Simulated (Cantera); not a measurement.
An adiabatic, constant-volume homogeneous reactor starts with C2H4 : O2 : N2 = 1 : 1.3 : 11.2 (molar parts), equivalence ratio 2.3, at 1273 K and 15000 Torr.

Cantera simulation using GRI-Mech 3.0 (53 species, 325 reactions); the numbers are that mechanism's predictions, not measurements. GRI-Mech 3.0 was tuned for natural gas; its chemistry of ethylene as a main component is partial and can be far from experiment. The pressure lies above the range GRI-Mech 3.0 was tuned for (to about 10 atm).

Question: Predict: time of steepest temperature rise; temperature at 5.00 s; equilibrium temperature; x(O2) at 5.00 s; x(CO2) at 5.00 s; x(HCO) at 5.00 s; x(HCN) at 5.00 s; x(NO) at 5.00 s.

Answer: 
```json
{
  "time_of_steepest_temperature_rise": "0.229 ms",
  "temperature at 5.00 s": "2305 K",
  "equilibrium_temperature": "2305 K",
  "x(O2) at 5.00 s": "1.20e-8 (gas-phase equilibrium 1.20e-8)",
  "x(CO2) at 5.00 s": "0.00721 (gas-phase equilibrium 0.00721)",
  "x(HCO) at 5.00 s": "4.84e-7 (gas-phase equilibrium 4.84e-7)",
  "x(HCN) at 5.00 s": "8.91e-6 (gas-phase equilibrium 8.91e-6)",
  "x(NO) at 5.00 s": "3.67e-6 (gas-phase equilibrium 3.67e-6)"
}
```
